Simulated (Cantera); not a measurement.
Cantera with NASA thermochemical tables; ideal gases at 1 bar, condensed phases pure. Values are per mole of reaction as written; species without (g) are pure solids or liquids, kept so even where they would boil at 1 bar.

Between 300 and 648 K, where is each reaction favourable under standard conditions?
- N(g) + 3 NH4Cl + 3 TiCl2 = 3 TiCl3(g) + 4 NH3(g)


- N(g) + 3 NH4Cl + 3 TiCl2 = 3 TiCl3(g) + 4 NH3(g): ΔG° is -91 kJ at 300 K and -420 kJ at 648 K; it stays negative (K > 1). ΔH° is 157 kJ and ΔS° 889 J/K at 648 K.
